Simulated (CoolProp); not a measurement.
A single-stage vapour-compression cycle with the fluid: evaporating at 328.15 K (dew point), condensing at 370.15 K (bubble point), superheat 8 K, subcooling 5 K, compressor efficiency 0.9, no pressure losses. The same conditions are run with several fluids, on thermodynamics alone (safety and materials aside).

Values from CoolProp's reference Helmholtz-energy equation of state of each fluid (carbonyl sulfide: Lemmon 2006; trans-2-butene: Lemmon 2005; R141b: Lemmon 2006; ethanol: Schroeder 2014; R1234ze(E): Thol 2016; diethyl ether: Thol 2014).

### Question
Rank carbonyl sulfide, trans-2-butene, R141b, ethanol, R1234ze(E), diethyl ether by cooling COP, highest first.

### Answer
ethanol (6.42), R141b (6.18), diethyl ether (5.96), trans-2-butene (5.78), R1234ze(E) (4.72), carbonyl sulfide (4.66)

```
fluid             pressure ratio  discharge temperature (K)  refrigerating effect (kJ/kg)  volumetric capacity (kJ/m³)
----------------  --------------  -------------------------  ----------------------------  ---------------------------
carbonyl sulfide            2.18                      405.1                           150                        10700
trans-2-butene              2.59                      375.7                           264                         3310
R141b                       2.98                      377.2                           172                         1630
ethanol                     5.43                      413.3                           790                          492
R1234ze(E)                  2.52                      379.4                          89.1                         5160
diethyl ether               3.06                      370.2                           261                         1470
```

The compression ends wet for: diethyl ether.
